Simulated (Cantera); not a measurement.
Cantera with NASA thermochemical tables; ideal gases at 1 bar, condensed phases pure. Values are per mole of reaction as written; species without (g) are pure solids or liquids, kept so even where they would boil at 1 bar. VO: taken at fixed stoichiometry.

VO + V2O5 ⇌ 3 VO2(g), with ΔH° = 1284.4 kJ and ΔS° = 625.9 J/K at 300 K.

Q: How far is the shortcut ΔG° ≈ ΔH°(300 K) − T·ΔS°(300 K) from the full temperature-dependent value at 1450, 1550, 1650, 1750, 1850, 1950, 2050, 2150, 2250, 2350 K?

A: 
| T (K) | shortcut (kJ) | full (kJ) | difference (kJ) | difference in log10 K | condensed phases |
|---|---|---|---|---|---|
| 1450 | 376.9 | 483.4 | -106.5 | 3.84 | VO(s), V2O5(l) |
| 1550 | 314.3 | 438.7 | -124.5 | 4.19 | VO(s), V2O5(l) |
| 1650 | 251.7 | 394.7 | -143.0 | 4.53 | VO(s), V2O5(l) |
| 1750 | 189.1 | 351.2 | -162.1 | 4.84 | VO(s), V2O5(l) |
| 1850 | 126.5 | 308.2 | -181.7 | 5.13 | VO(s), V2O5(l) |
| 1950 | 63.9 | 265.7 | -201.8 | 5.40 | VO(s), V2O5(l) |
| 2050 | 1.3 | 223.6 | -222.3 | 5.66 | VO(s), V2O5(l) |
| 2150 | -61.3 | 184.4 | -245.6 | 5.97 | VO(l), V2O5(l) |
| 2250 | -123.9 | 145.8 | -269.6 | 6.26 | VO(l), V2O5(l) |
| 2350 | -186.4 | 107.6 | -294.0 | 6.54 | VO(l), V2O5(l) |
The shortcut ignores heat capacities and the phase changes listed.
